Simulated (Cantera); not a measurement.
An isothermal, constant-pressure homogeneous reactor starts with C2H6 : O2 : N2 = 0.027 : 0.021 : 1 (molar parts), equivalence ratio 4.5, at 1125 K and 0.987 atm. Integrator tolerance rtol = 1e-08.

Computed with Cantera and GRI-Mech 3.0 (53 species, 325 reactions). The temperature is held fixed by assumption; the heat of reaction is taken as removed at once.

What does this change do: N2 1 to 0.17 parts?


| quantity | before | after |
|---|---|---|
| x(C2H6) at 1.00 s | 0.000101 (gas-phase equilibrium 7.89e-7) | 0.00146 (gas-phase equilibrium 4.09e-6) |
| x(O2) at 1.00 s | 2.55e-6 (gas-phase equilibrium <1e-12) | 2.88e-11 (gas-phase equilibrium <1e-12) |
| x(CO) at 1.00 s | 0.0186 (gas-phase equilibrium 0.0378) | 0.0621 (gas-phase equilibrium 0.149) |
| x(CH3) at 1.00 s | 2.94e-7 (gas-phase equilibrium 3.39e-8) | 7.14e-7 (gas-phase equilibrium 7.72e-8) |
| x(H2) at 1.00 s | 0.0230 (gas-phase equilibrium 0.0532) | 0.0624 (gas-phase equilibrium 0.204) |

What does this change do: temperature 1125 to 1600 K?


| quantity | before | after |
|---|---|---|
| x(C2H6) at 1.00 s | 0.000101 (gas-phase equilibrium 7.89e-7) | 4.18e-7 (gas-phase equilibrium 7.83e-10) |
| x(O2) at 1.00 s | 2.55e-6 (gas-phase equilibrium <1e-12) | 1.17e-12 (gas-phase equilibrium <1e-12) |
| x(CO) at 1.00 s | 0.0186 (gas-phase equilibrium 0.0378) | 0.0203 (gas-phase equilibrium 0.0374) |
| x(CH3) at 1.00 s | 2.94e-7 (gas-phase equilibrium 3.39e-8) | 1.20e-5 (gas-phase equilibrium 4.44e-7) |
| x(H2) at 1.00 s | 0.0230 (gas-phase equilibrium 0.0532) | 0.0434 (gas-phase equilibrium 0.0666) |
